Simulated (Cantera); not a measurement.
A Cantera script and what it prints.

```python
import numpy as np
import cantera as ct

gas_names = """
    NO N2O
""".split()
cond_names = """
    VN(s) VO(s) VO(L)
""".split()


# ... load() reads the species with a 1 bar reference pressure and builds the phases ...
species = {s.name: s for s in load("nasa_gas.yaml", gas_names) + load("nasa_condensed.yaml", cond_names)}
# Each term lists the table entries of one substance; the one whose range holds T is used.
reactions = {
    '3 NO(g) + VN = VO + 2 N2O(g)':
        [(-3, ['NO']), (-1, ['VN(s)']), (1, ['VO(s)', 'VO(L)']), (2, ['N2O'])],
}


def pick(names, T):
    return next(species[n] for n in names if species[n].thermo.min_temp <= T <= species[n].thermo.max_temp)


results = []
for label, terms in reactions.items():
    print(label)
    print("     T/K   dH/kJ  dS/(J/K)   dG/kJ   log10 K")
    for T in [1273, 1348, 1423, 1498, 1573, 1648, 1723, 1798, 1873, 1948, 2023]:
        used = [(nu, pick(names, T)) for nu, names in terms]
        dH = sum(nu * s.thermo.h(T) for nu, s in used) / 1e6
        dS = sum(nu * s.thermo.s(T) for nu, s in used) / 1e3
        dG = dH - T * dS / 1e3
        logK = -dG * 1e6 / (ct.gas_constant * T * np.log(10))
        results.append((label, T, dH, dS, dG, logK, [s.name for _, s in used]))
        print(f"{T:8g} {dH:8.1f} {dS:8.1f} {dG:8.1f} {logK:8.2f}")
```

Result:

```
3 NO(g) + VN = VO + 2 N2O(g)
     T/K   dH/kJ  dS/(J/K)   dG/kJ   log10 K
    1273   -314.8   -178.5    -87.5     3.59
    1348   -313.4   -177.5    -74.2     2.87
    1423   -311.9   -176.4    -60.9     2.24
    1498   -310.5   -175.4    -47.7     1.66
    1573   -308.9   -174.4    -34.6     1.15
    1648   -307.4   -173.4    -21.5     0.68
    1723   -305.7   -172.5     -8.6     0.26
    1798   -304.1   -171.5      4.3    -0.13
    1873   -302.3   -170.6     17.2    -0.48
    1948   -300.6   -169.7     29.9    -0.80
    2023   -298.8   -168.7     42.6    -1.10
```

Cantera with NASA thermochemical tables; ideal gases at 1 bar, condensed phases pure. VN, VO: taken at fixed stoichiometry. Condensed species are held in their standard states even where they would react or evaporate.
